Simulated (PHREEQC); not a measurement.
NaHS is added in steps, without added water, to 1 kg of water holding 0.11 mol/kgw HF, 0.0067 mol/kgw (CH3)4NF and 0.00014 mol/kgw (NH4)2SiF6, at 20 °C. The system is closed to oxygen. The system is closed to CO2. Solids allowed: SiO2(a). Others were left out.

Base run: PHREEQC, ion-association model, phreeqc.dat. Each further column changes one thing. The table gives HF (mol/kgw).

```json
[
 {"NaHS added (mol)": "0", "base": "0.0978", "(NH4)2SiF6 left out": "0.0978", "diluted 2-fold with water": "0.0481", "(NH4)2SiF6 replaced by NaBF4 at the same molality": "0.0978", "no solid may form": "0.0978"},
 {"NaHS added (mol)": "0.02625", "base": "0.0735", "(NH4)2SiF6 left out": "0.0735", "diluted 2-fold with water": "0.0253", "(NH4)2SiF6 replaced by NaBF4 at the same molality": "0.0735", "no solid may form": "0.0735"},
 {"NaHS added (mol)": "0.06125", "base": "0.0395", "(NH4)2SiF6 left out": "0.0395", "diluted 2-fold with water": "6.98e-5", "(NH4)2SiF6 replaced by NaBF4 at the same molality": "0.0395", "no solid may form": "0.0395"},
 {"NaHS added (mol)": "0.0875", "base": "0.0169", "(NH4)2SiF6 left out": "0.0169", "diluted 2-fold with water": "1.31e-5", "(NH4)2SiF6 replaced by NaBF4 at the same molality": "0.0170", "no solid may form": "0.0169"},
 {"NaHS added (mol)": "0.1138", "base": "0.000383", "(NH4)2SiF6 left out": "0.000383", "diluted 2-fold with water": "7.18e-6", "(NH4)2SiF6 replaced by NaBF4 at the same molality": "0.000405", "no solid may form": "0.000383"},
 {"NaHS added (mol)": "0.1487", "base": "4.35e-5", "(NH4)2SiF6 left out": "4.24e-5", "diluted 2-fold with water": "4.46e-6", "(NH4)2SiF6 replaced by NaBF4 at the same molality": "4.32e-5", "no solid may form": "4.35e-5"},
 {"NaHS added (mol)": "0.175", "base": "2.57e-5", "(NH4)2SiF6 left out": "2.52e-5", "diluted 2-fold with water": "3.46e-6", "(NH4)2SiF6 replaced by NaBF4 at the same molality": "2.55e-5", "no solid may form": "2.57e-5"},
 {"NaHS added (mol)": "0.2013", "base": "1.82e-5", "(NH4)2SiF6 left out": "1.78e-5", "diluted 2-fold with water": "2.82e-6", "(NH4)2SiF6 replaced by NaBF4 at the same molality": "1.81e-5", "no solid may form": "1.82e-5"},
 {"NaHS added (mol)": "0.2362", "base": "1.30e-5", "(NH4)2SiF6 left out": "1.28e-5", "diluted 2-fold with water": "2.26e-6", "(NH4)2SiF6 replaced by NaBF4 at the same molality": "1.30e-5", "no solid may form": "1.30e-5"},
 {"NaHS added (mol)": "0.2625", "base": "1.07e-5", "(NH4)2SiF6 left out": "1.05e-5", "diluted 2-fold with water": "1.96e-6", "(NH4)2SiF6 replaced by NaBF4 at the same molality": "1.07e-5", "no solid may form": "1.07e-5"},
 {"NaHS added (mol)": "0.2888", "base": "9.09e-6", "(NH4)2SiF6 left out": "8.95e-6", "diluted 2-fold with water": "1.73e-6", "(NH4)2SiF6 replaced by NaBF4 at the same molality": "9.05e-6", "no solid may form": "9.09e-6"},
 {"NaHS added (mol)": "0.3237", "base": "7.55e-6", "(NH4)2SiF6 left out": "7.44e-6", "diluted 2-fold with water": "1.50e-6", "(NH4)2SiF6 replaced by NaBF4 at the same molality": "7.52e-6", "no solid may form": "7.55e-6"},
 {"NaHS added (mol)": "0.35", "base": "6.69e-6", "(NH4)2SiF6 left out": "6.59e-6", "diluted 2-fold with water": "1.36e-6", "(NH4)2SiF6 replaced by NaBF4 at the same molality": "6.66e-6", "no solid may form": "6.69e-6"}
]
```

(CH3)4N+ isn't in the database: it is added as a free cation with an ion size of 4 Å. SiF6-2 is the database's only silicon fluoride. Real BF4- forms and hydrolyses slowly; the run takes it at equilibrium.
